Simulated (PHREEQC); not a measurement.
Solution (25 °C): 56 mmol/kgw Al2(SO4)3, 0.099 mmol/kgw MgSO4, 16 mmol/kgw HCl and 190 mmol/kgw NaCl. Closed to the air; pH follows from the charge balance.

Model: ion-association model, wateq4f.dat, run in PHREEQC.

### Question
Give the saturation index SI = log(IAP/K) of Boehmite (AlOOH), Gibbsite (Al(OH)3), Halite (NaCl), Mirabilite (Na2SO4:10H2O), Epsomite (MgSO4:7H2O), before anything precipitates. Which could form?

### Answer
Boehmite -4.73; Gibbsite -4.26; Halite -3.34; Mirabilite -2.76; Epsomite -4.67. All of them are undersaturated. (pH 2.20.)

A positive SI says that a solid can form, not how fast.
